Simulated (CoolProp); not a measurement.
A single-stage vapour-compression cycle with the fluid: evaporating at 224.15 K (dew point), condensing at 262.15 K (bubble point), superheat 5 K, subcooling 5 K, compressor efficiency 0.9, no pressure losses. The same conditions are run with several fluids, on thermodynamics alone (safety and materials aside).

Values from CoolProp's reference Helmholtz-energy equation of state of each fluid (isobutene: Lemmon 2005; ethylene: Smukala 2000; R407C: Lemmon 2003; CH3F (R41): Lemmon 2006; propylene: Lemmon 2013; R1234yf: Lemmon 2022). Blends and air are pseudo-pure fits.

| fluid | cooling COP | pressure ratio | discharge temperature (K) | refrigerating effect (kJ/kg) | volumetric capacity (kJ/m³) |
|---|---|---|---|---|---|
| isobutene | 4.81 | 6.34 | 284.6 | 365 | 148 |
| ethylene | 3.92 | 2.89 | 298.8 | 290 | 5590 |
| R407C | 3.86 | 7.35 | 304.9 | 208 | 513 |
| CH3F (R41) | 4.40 | 3.69 | 316.7 | 375 | 2990 |
| propylene | 4.71 | 4.36 | 291.1 | 372 | 808 |
| R1234yf | 4.71 | 5.44 | 274.4 | 155 | 372 |
